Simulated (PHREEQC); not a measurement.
Ca(OH)2 is added in steps, without added water, to 1 kg of water holding 170 mmol/kgw TMAH, 0.0014 mmol/kgw H4SiO4 and 0.045 mmol/kgw CuSO4, at 25 °C. O2 is buffered at 0.21 atm. The system is closed to CO2. The run lets Gypsum, Portlandite, Cu(OH)2, Brochantite, Antlerite, Quartz, Chalcanthite precipitate or redissolve, and no other solid.

Base run: PHREEQC, ion-association model, wateq4f.dat. Each further column changes one thing. The table gives Ca+2 (mol/kgw).

```tsv
Ca(OH)2 added (mol)	base	CuSO4 from 4.5e-05 to 0.000225 mol/kgw	CuSO4 from 4.5e-05 to 2.25e-05 mol/kgw	diluted 10-fold with water	no solid may form
0	0	0	0	0	0
0.026	0.00122	0.00123	0.00122	0.0113	0.0130
0.052	0.00122	0.00123	0.00122	0.0113	0.0246
0.078	0.00122	0.00123	0.00122	0.0113	0.0351
0.104	0.00122	0.00123	0.00122	0.0113	0.0446
0.13	0.00122	0.00123	0.00122	0.0113	0.0535
0.156	0.00122	0.00123	0.00122	0.0113	0.0616
0.182	0.00122	0.00123	0.00122	0.0113	0.0692
0.208	0.00122	0.00123	0.00122	0.0113	0.0762
0.234	0.00122	0.00123	0.00122	0.0113	0.0828
0.26	0.00122	0.00123	0.00122	0.0113	0.0889
```

(CH3)4N+ isn't in the database: it is added as a free cation with an ion size of 4 Å. The database's constant for dissolved Cu(OH)2 is higher than later reviews accept. In at least one series the solution becomes supersaturated in solids that the run did not let form, among them Portlandite.
